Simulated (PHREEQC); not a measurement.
0.053 g of hydrous ferric oxide (600 m²/g; 0.2 weak and 0.005 strong sites per Fe, Dzombak-Morel constants, diffuse double layer) in 1 kg of water with 0.005 mol/kgw of an inert sodium salt and 5.4e-05 mol/kgw Na2SO4, 1.7e-05 mol/kgw SrCl2 and 6.1e-07 mol/kgw CdCl2, at 25 °C; the pH is set by adding NaOH or the inert anion's acid. Oxygen is held at 0.21 atm. No CO2 enters from the air. Precipitation was switched off in this run.

Base run: PHREEQC, ion-association model, wateq4f.dat. Each further column changes one thing. The table gives S sorbed (%).

| pH | base | no electrostatic term (-no_edl) | background salt from 0.005 to 0.0005 mol/kgw | oxide from 0.053 to 0.27 g/kgw |
|---|---|---|---|---|
| 3 | 89.3 | 0.0 | 95.8 | 100.0 |
| 3.67 | 87.2 | 0.0 | 94.1 | 100.0 |
| 4.33 | 78.9 | 0.0 | 85.3 | 99.9 |
| 5 | 62.5 | 0.0 | 68.2 | 99.4 |
| 5.67 | 40.4 | 0.0 | 45.2 | 94.1 |
| 6.33 | 18.7 | 0.0 | 22.1 | 64.4 |
| 7 | 4.0 | 0.0 | 5.2 | 17.9 |
| 7.67 | 0.3 | 0.0 | 0.4 | 1.6 |
| 8.33 | 0.0 | 0.0 | 0.0 | 0.1 |
| 9 | 0.0 | 0.0 | 0.0 | 0.0 |
| 9.67 | 0.0 | 0.0 | 0.0 | 0.0 |
| 10.33 | 0.0 | 0.0 | 0.0 | 0.0 |
| 11 | 0.0 | 0.0 | 0.0 | 0.0 |

The oxide is taken as insoluble; below pH 4 it would dissolve.
